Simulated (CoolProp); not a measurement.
Model: reference Helmholtz-energy equation of state, Akasaka 2012, in CoolProp.

Task: For CF3OCH3 (HFE-143m), give the phase and the expansivity (1/kK), fugacity coefficient at -28.15 °C and 49.1 kPa; -28.15 °C and 491 kPa.

Result: 
- -28.15 °C and 49.1 kPa: gas; expansivity 4.51, fugacity coefficient 0.975
- -28.15 °C and 491 kPa: liquid; expansivity 2.14, fugacity coefficient 0.164
